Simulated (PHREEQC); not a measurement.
Dissolve 40 mmol/kgw KOH and 0.027 mmol/kgw H4SiO4 at 11 °C. It is in equilibrium with CO2 at log p = -2 (atm). Otherwise closed; pH follows from the charge balance.

Equilibrium calculation in PHREEQC: ion-association model, phreeqc.dat.

Give the saturation index SI = log(IAP/K) of Quartz (SiO2), Chalcedony (SiO2), before anything precipitates. Which could form?

Quartz -0.37; Chalcedony -0.85. All of them are undersaturated. (pH 8.26.)

Constants without temperature data keep their 25 °C values here.
